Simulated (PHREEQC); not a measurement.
A solution holds 0.0015 mol ZnCl2, 2.4e-05 mol Na2HAsO4 and 0.00019 mol Na2SO4 per kg of water, at 35 °C. Closed to the air; pH follows from the charge balance.

Model: ion-association model, wateq4f.dat, run in PHREEQC.

Problem. Give the saturation index SI = log(IAP/K) of Zincite(c) (ZnO), Goslarite (ZnSO4:7H2O), before anything precipitates. Which could form?

Solution. Zincite(c) -0.10; Goslarite -5.02. All of them are undersaturated. (pH 6.74.)

The database has no arsenate complexes of Zn.
